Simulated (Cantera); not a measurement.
A perfectly stirred reactor is fed with C2H4 : O2 : N2 = 1 : 4.55 : 17.1 (molar parts), equivalence ratio 0.66, at 1.01 bar; it is adiabatic with a 675 K inlet, and is followed from long to short residence time, starting on the burning branch (τ in s: 0.13, 0.062, 0.03, 0.015, 0.0072, 0.0035, 0.0017, 0.00083, 0.0004, 0.0002, 9.6e-05).

Model: GRI-Mech 3.0 (53 species, 325 reactions), integrated in Cantera. GRI-Mech 3.0 was tuned for natural gas; its chemistry of ethylene as a main component is partial and can be far from experiment.

Problem. What does this change do: pressure from 1.01 bar to 0.240 bar?

Solution. 
```
quantity                                                                          before                                after
------------------------------------------------  --------------------------------------  -----------------------------------
blow-out, bracketed by the residence times tried  burning at 96.0 µs, the shortest tried  burning at 0.200 ms, out at 96.0 µs
x(C2H4) at τ = 0.130 s                                                           9.96e-7                              1.98e-6
x(O2) at τ = 0.130 s                                                              0.0673                               0.0686
x(O) at τ = 0.130 s                                                             0.000787                              0.00240
x(H) at τ = 0.130 s                                                             0.000132                             0.000708
x(NO) at τ = 0.130 s                                                             0.00211                              0.00122
x(C2H4) at τ = 3.50 ms                                                           1.42e-5                              2.59e-5
x(O2) at τ = 3.50 ms                                                              0.0700                               0.0734
x(O) at τ = 3.50 ms                                                              0.00328                               0.0102
x(H) at τ = 3.50 ms                                                              0.00115                              0.00690
x(NO) at τ = 3.50 ms                                                            0.000213                              5.24e-5
```

Problem. What does this change do: pressure from 1.01 bar to 5.00 bar?

Solution. 
| quantity | before | after |
|---|---|---|
| blow-out, bracketed by the residence times tried | burning at 96.0 µs, the shortest tried | burning at 96.0 µs, the shortest tried |
| x(C2H4) at τ = 0.130 s | 9.96e-7 | 3.56e-7 |
| x(O2) at τ = 0.130 s | 0.0673 | 0.0665 |
| x(O) at τ = 0.130 s | 0.000787 | 0.000331 |
| x(H) at τ = 0.130 s | 0.000132 | 3.62e-5 |
| x(NO) at τ = 0.130 s | 0.00211 | 0.00340 |
| x(C2H4) at τ = 3.50 ms | 1.42e-5 | 9.00e-6 |
| x(O2) at τ = 3.50 ms | 0.0700 | 0.0684 |
| x(O) at τ = 3.50 ms | 0.00328 | 0.000631 |
| x(H) at τ = 3.50 ms | 0.00115 | 9.80e-5 |
| x(NO) at τ = 3.50 ms | 0.000213 | 0.000364 |
